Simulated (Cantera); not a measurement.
## Reactions in the system N-Nb-O

Standard-state values (1 bar) from the NASA 1993 polynomials, evaluated with Cantera. Values are per mole of reaction as written; species without (g) are pure solids or liquids, kept so even where they would boil at 1 bar. NbO: taken at fixed stoichiometry.

NbO + NO(g) ⇌ NbO2 + N(g)

```tsv
T (K)	ΔH° (kJ)	ΔS° (J/K)	ΔG° (kJ)	log10 K
300	6.1	-48.9	20.8	-3.62
1123	23.3	-26.2	52.7	-2.45
1223	25.6	-24.2	55.2	-2.36
1323	27.1	-23.0	57.6	-2.27
1423	28.4	-22.0	59.8	-2.20
1523	29.7	-21.2	62.0	-2.13
1623	30.8	-20.5	64.1	-2.06
1723	31.8	-19.9	66.1	-2.00
1823	32.7	-19.4	68.0	-1.95
1923	33.5	-19.0	70.0	-1.90
2023	34.2	-18.6	71.8	-1.85
```
